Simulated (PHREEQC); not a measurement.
PHREEQC input (ion-association model, wateq4f.dat):

```
SOLUTION 1
  temp 25
  units mol/kgw
  pH 7 charge
  Cl 0.11016
  Ni 0.055
END
```

Output (species under 1e-12 mol/kgw left out):

```
Initial solution 1.

-----------------------------Solution composition------------------------------

	Elements           Molality       Moles

	Cl                1.102e-01   1.102e-01
	Ni                5.500e-02   5.500e-02

----------------------------Description of solution----------------------------

                                       pH  =   3.889      Charge balance
                                       pe  =   4.000
                        Activity of water  =   0.997
                 Ionic strength (mol/kgw)  =   1.543e-01
                       Mass of water (kg)  =   1.000e+00
                 Total alkalinity (eq/kg)  =  -1.600e-04
                       Temperature (°C)  =  25.00
                  Electrical balance (eq)  =   1.109e-14
 Percent error, 100*(Cat-|An|)/(Cat+|An|)  =   0.00
                               Iterations  =   8
                                  Total H  = 1.110126e+02
                                  Total O  = 5.550622e+01

----------------------------Distribution of species----------------------------

                                               Log       Log       Log    mole V
   Species          Molality    Activity  Molality  Activity     Gamma  cm³/mol

   H+              1.600e-04   1.293e-04    -3.796    -3.889    -0.093      0.00
   OH-             1.061e-10   7.723e-11    -9.974   -10.112    -0.138     (0)
   H2O             5.551e+01   9.973e-01     1.744    -0.001     0.000     18.07
Cl            1.102e-01
   Cl-             1.043e-01   7.631e-02    -0.982    -1.117    -0.136     (0)
   NiCl+           4.175e-03   3.165e-03    -2.379    -2.500    -0.120     (0)
   NiCl2           8.464e-04   8.770e-04    -3.072    -3.057     0.015     (0)
Ni            5.500e-02
   Ni+2            4.998e-02   1.651e-02    -1.301    -1.782    -0.481     (0)
   NiCl+           4.175e-03   3.165e-03    -2.379    -2.500    -0.120     (0)
   NiCl2           8.464e-04   8.770e-04    -3.072    -3.057     0.015     (0)
   NiOH+           2.320e-08   1.759e-08    -7.635    -7.755    -0.120     (0)

------------------------------Saturation indices-------------------------------

  Phase               SI** log IAP   log K(298 K,   1 atm)

  Bunsenite        -6.46      5.99   12.45  NiO
  H2(g)           -15.78    -18.93   -3.15  H2
  H2O(g)           -1.51     -0.00    1.51  H2O
  Ni(OH)2          -4.81      5.99   10.80  Ni(OH)2
  O2(g)           -51.64    -54.53   -2.89  O2

**For a gas, SI = log10(fugacity). Fugacity = pressure * phi / 1 atm.
  For ideal gases, phi = 1.
```

This is a speciation only: nothing precipitates in the calculation. Rows of some solids may be left out of the saturation table. The pe isn't typed and stays at its default of 4, so the indices of metals, sulfur and redox gases mean little.
